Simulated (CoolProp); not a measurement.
The fluid at 298.15 K and 0.743 MPa flows at 0.58 m/s in a round tube of 12.7 mm bore and 0.25 µm roughness, fully developed (64/Re and Nu = 3.66 if laminar; Colebrook and Gnielinski if turbulent). The same conditions are run with several fluids, on thermodynamics alone (safety and materials aside).

Values from CoolProp's reference Helmholtz-energy equation of state of each fluid (CHF3 (R23): Penoncello 2003; C2F6 (R116): Lemmon 2006; ethane: Bücker 2006).

```json
[
 {"fluid": "CHF3 (R23)", "Reynolds number": "11000", "Darcy friction factor": "0.0302", "pressure drop (Pa/m)": "___", "heat-transfer coefficient (W/(m² K))": "39.0", "mass flow (kg/h)": "5.90"},
 {"fluid": "C2F6 (R116)", "Reynolds number": "23400", "Darcy friction factor": "___", "pressure drop (Pa/m)": "___", "heat-transfer coefficient (W/(m² K))": "71.7", "mass flow (kg/h)": "11.9"},
 {"fluid": "ethane", "Reynolds number": "7400", "Darcy friction factor": "___", "pressure drop (Pa/m)": "4.25", "heat-transfer coefficient (W/(m² K))": "___", "mass flow (kg/h)": "2.53"}
]
```

Task: Fill in the missing entries.

Result: 
- CHF3 (R23), pressure drop (Pa/m): 8.91
- C2F6 (R116), Darcy friction factor: 0.0250
- C2F6 (R116), pressure drop (Pa/m): 14.9
- ethane, Darcy friction factor: 0.0335
- ethane, heat-transfer coefficient (W/(m² K)): 41.6

Transport values come from each fluid's own correlations; those of C2F6 (R116) are estimates that may be off by 10 % or more.
